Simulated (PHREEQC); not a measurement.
PHREEQC input (ion-association model, wateq4f.dat):

```
SOLUTION 1
  temp 25
  units mol/kgw
  pH 7 charge
  Cl 0.005
  Ca 0.0025
END
```

Output (species under 1e-12 mol/kgw left out):

```
Initial solution 1.

-----------------------------Solution composition------------------------------

	Elements           Molality       Moles

	Ca                2.500e-03   2.500e-03
	Cl                5.000e-03   5.000e-03

----------------------------Description of solution----------------------------

                                       pH  =   6.991      Charge balance
                                       pe  =   4.000
                        Activity of water  =   1.000
                 Ionic strength (mol/kgw)  =   7.500e-03
                       Mass of water (kg)  =   1.000e+00
                 Total alkalinity (eq/kg)  =  -8.619e-20
                       Temperature (°C)  =  25.00
                  Electrical balance (eq)  =   2.483e-13
 Percent error, 100*(Cat-|An|)/(Cat+|An|)  =   0.00
                               Iterations  =   4
                                  Total H  = 1.110124e+02
                                  Total O  = 5.550622e+01

----------------------------Distribution of species----------------------------

                                               Log       Log       Log    mole V
   Species          Molality    Activity  Molality  Activity     Gamma  cm³/mol

   H+              1.107e-07   1.021e-07    -6.956    -6.991    -0.035      0.00
   OH-             1.076e-07   9.806e-08    -6.968    -7.008    -0.040     (0)
   H2O             5.551e+01   9.999e-01     1.744    -0.000     0.000     18.07
Ca            2.500e-03
   Ca+2            2.500e-03   1.756e-03    -2.602    -2.756    -0.153     (0)
   CaOH+           3.114e-09   2.855e-09    -8.507    -8.544    -0.038     (0)
Cl            5.000e-03
   Cl-             5.000e-03   4.559e-03    -2.301    -2.341    -0.040     (0)

------------------------------Saturation indices-------------------------------

  Phase               SI** log IAP   log K(298 K,   1 atm)

  H2(g)           -21.98    -25.13   -3.15  H2
  H2O(g)           -1.51     -0.00    1.51  H2O
  O2(g)           -39.22    -42.12   -2.89  O2
  Portlandite     -11.57     11.23   22.80  Ca(OH)2

**For a gas, SI = log10(fugacity). Fugacity = pressure * phi / 1 atm.
  For ideal gases, phi = 1.
```

No solid was allowed to form. Rows of some solids may be left out of the saturation table. The pe isn't typed and stays at its default of 4, so the indices of metals, sulfur and redox gases mean little.
